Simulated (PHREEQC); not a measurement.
PHREEQC input (ion-association model, wateq4f.dat):

```
SOLUTION 1
  temp 64
  units mmol/kgw
  pH 7 charge
  Cl 58
  Cu(2) 29
END
```

Output (species under 1e-10 mol/kgw left out):

```
Initial solution 1.

-----------------------------Solution composition------------------------------

	Elements           Molality       Moles

	Cl                5.800e-02   5.800e-02
	Cu(2)             2.900e-02   2.900e-02

----------------------------Description of solution----------------------------

                                       pH  =   4.104      Charge balance
                                       pe  =   4.000
                        Activity of water  =   0.999
                 Ionic strength (mol/kgw)  =   7.309e-02
                       Mass of water (kg)  =   1.000e+00
                 Total alkalinity (eq/kg)  =  -5.252e-16
                       Temperature (°C)  =  64.00
                  Electrical balance (eq)  =  -2.198e-14
 Percent error, 100*(Cat-|An|)/(Cat+|An|)  =  -0.00
                               Iterations  =   7
                                  Total H  = 1.110126e+02
                                  Total O  = 5.550631e+01

----------------------------Distribution of species----------------------------

                                               Log       Log       Log    mole V
   Species          Molality    Activity  Molality  Activity     Gamma  cm³/mol

   H+              9.513e-05   7.876e-05    -4.022    -4.104    -0.082      0.00
   OH-             1.881e-09   1.450e-09    -8.726    -8.839    -0.113     (0)
   H2O             5.551e+01   9.986e-01     1.744    -0.001     0.000     18.36
Cl            5.800e-02
   Cl-             5.099e-02   3.940e-02    -1.293    -1.404    -0.112     (0)
   CuCl+           6.697e-03   5.207e-03    -2.174    -2.283    -0.109     (0)
   CuCl2           1.573e-04   1.600e-04    -3.803    -3.796     0.007     (0)
   CuCl3-          5.300e-08   4.121e-08    -7.276    -7.385    -0.109     (0)
Cu(2)         2.900e-02
   Cu+2            2.205e-02   9.071e-03    -1.657    -2.042    -0.386     (0)
   CuCl+           6.697e-03   5.207e-03    -2.174    -2.283    -0.109     (0)
   CuCl2           1.573e-04   1.600e-04    -3.803    -3.796     0.007     (0)
   Cu2(OH)2+2      4.679e-05   1.777e-05    -4.330    -4.750    -0.420     (0)
   CuOH+           1.479e-06   1.150e-06    -5.830    -5.939    -0.109     (0)
   CuCl3-          5.300e-08   4.121e-08    -7.276    -7.385    -0.109     (0)
   Cu(OH)2         2.996e-08   3.047e-08    -7.523    -7.516     0.007     (0)

------------------------------Saturation indices-------------------------------

  Phase               SI** log IAP   log K(337 K,   1 atm)

  Atacamite         1.06      6.82    5.76  Cu2(OH)3Cl
  Cu(OH)2          -1.18      6.16    7.35  Cu(OH)2
  H2(g)           -16.21    -19.51   -3.30  H2
  H2O(g)           -0.62     -0.00    0.62  H2O
  Melanothallite   -7.54     -4.85    2.69  CuCl2
  O2(g)           -39.16    -42.24   -3.08  O2
  Tenorite         -0.16      6.16    6.33  CuO

**For a gas, SI = log10(fugacity). Fugacity = pressure * phi / 1 atm.
  For ideal gases, phi = 1.
```

Precipitation was switched off in this run. Saturation is exceeded, for instance for Atacamite; the values hold only as long as no solid forms. Constants without temperature data keep their 25 °C values here. Rows of some solids may be left out of the saturation table. The pe isn't typed and stays at its default of 4, so the indices of metals, sulfur and redox gases mean little. Solids whose constants lack an enthalpy keep their 25 °C log K in the table.
